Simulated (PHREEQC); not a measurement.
Predominance of Mn at 25 °C: total Mn 0.003 mol/kgw, in an inert sodium salt; pH is set by adding NaOH or an inert acid, and the ionic strength runs from 0.016 to 0.55 mol/kgw over the map. No CO2 enters from the air. The second axis is log10 of total C(4) in mol/kgw; Mn is present as Mn(2), closed to oxygen. Only these solids could form: Rhodochrosite, Pyrochroite.  Each point names the form that holds most of the Mn.

All values are PHREEQC results (ion-association model, wateq4f.dat), not measurements.

```
log total C(4) | pH from 4 to 13 in steps of 0.56
    -1 | A  A  C  C  C  C  C  C  C  C  C  C  C  C  C  B  B
  -1.5 | A  A  A  C  C  C  C  C  C  C  C  C  C  C  C  B  B
    -2 | A  A  A  C  C  C  C  C  C  C  C  C  C  C  B  B  B
  -2.5 | A  A  A  A  C  C  C  C  C  C  C  C  C  C  B  B  B
    -3 | A  A  A  A  A  A  A  A  A  A  B  B  B  B  B  B  B
  -3.5 | A  A  A  A  A  A  A  A  A  A  B  B  B  B  B  B  B
    -4 | A  A  A  A  A  A  A  A  A  A  B  B  B  B  B  B  B
  -4.5 | A  A  A  A  A  A  A  A  A  A  B  B  B  B  B  B  B
    -5 | A  A  A  A  A  A  A  A  A  A  B  B  B  B  B  B  B
  -5.5 | A  A  A  A  A  A  A  A  A  A  B  B  B  B  B  B  B
    -6 | A  A  A  A  A  A  A  A  A  A  B  B  B  B  B  B  B
  -6.5 | A  A  A  A  A  A  A  A  A  A  B  B  B  B  B  B  B
    -7 | A  A  A  A  A  A  A  A  A  A  B  B  B  B  B  B  B
```

Key: A = Mn+2, B = Pyrochroite (solid), C = Rhodochrosite (solid).

Phases and species missing from the database can't appear, and slow reactions may keep a real system off this map.
